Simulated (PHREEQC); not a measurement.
# Metal-bearing waste water (model solution)

Make-up at 25 °C: 0.0015 mol/kgw FeCl3, 0.01 mol/kgw ZnCl2, 0.00046 mol/kgw HCl and 0.068 mol/kgw NaCl. Closed to the air; pH follows from the charge balance.

Computed with PHREEQC (ion-association model, phreeqc.dat).

Q: Give the saturation index SI = log(IAP/K) of Hematite (Fe2O3), Goethite (FeOOH), Halite (NaCl), Fe(OH)3(a) (Fe(OH)3), before anything precipitates. Which could form?

A: Hematite +12.80; Goethite +5.39; Halite -4.00; Fe(OH)3(a) -0.50. Supersaturated: Hematite, Goethite. (pH 2.91.)

A positive SI says that a solid can form, not how fast.
